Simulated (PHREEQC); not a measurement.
Model water analysis in mmol/kgw, 73 °C, pH 2.9, pe 10.4: Na 54; K 13; Ca 6.8; Mg 13.3; Cl 6.32; S(6) 49.7; B 0.636; Ba 0.02; Cu(2) 0.892.

Valence states are taken as typed.

Computed with PHREEQC (ion-association model, wateq4f.dat).

This is a speciation only: nothing precipitates in the calculation.

### Question
Order these Ca species by the share of Ca that they hold, largest first: CaSO4, Ca+2, CaHSO4+.

### Answer
Ca+2 (52 %), CaSO4 (47 %), CaHSO4+ (1.1 %)

The pH is 2.90 and the ionic strength 0.112 mol/kgw. Examples of supersaturated solids here: Barite. Others may be too. At this temperature some constants are extrapolated from 25 °C, and those without enthalpy data are left unchanged.
